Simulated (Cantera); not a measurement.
Feed: 1 mol Si, 8.8 mol HBr, held at 1200 °C and 13.3 mbar.

Equilibrium computed with Cantera from the NASA thermochemical tables; the gas is ideal and each condensed phase is pure. Candidate condensed phases: Br₂, Si; 19 gas species. The tables' values for SiBr₃ are old estimates; treat these amounts as uncertain. Rates play no part.

Base state: HBr 0.703, H₂ 0.159, SiBr₂ 0.0788, SiBr₄ 0.0268, Br 0.0216, SiBr₃ 0.0101, SiHBr₃ 0.000355, Br₂ 9.29e-5 (mole fractions); condensed: gas only.

Problem. What changes in the equilibrium state with this change: HBr from 8.8 to 3.9 mol?

Solution. 
| species | before | after |
|---|---|---|
| HBr | 0.703 | 0.439 |
| H₂ | 0.159 | 0.290 |
| SiBr₂ | 0.0788 | 0.230 |
| Br | 0.0216 | 0.00996 |
| SiBr₄ | 0.0268 | 0.0167 |
| SiBr₃ | 0.0101 | 0.0136 |
| SiBr | 3.45e-6 | 2.19e-5 |
| SiH₂Br₂ | 2.26e-6 | 1.20e-5 |
| Br₂ | 9.29e-5 | 1.98e-5 |
| SiHBr₃ | 0.000355 | 0.000648 |
The tables' values for SiBr₃, SiBr are old estimates; treat these amounts as uncertain.
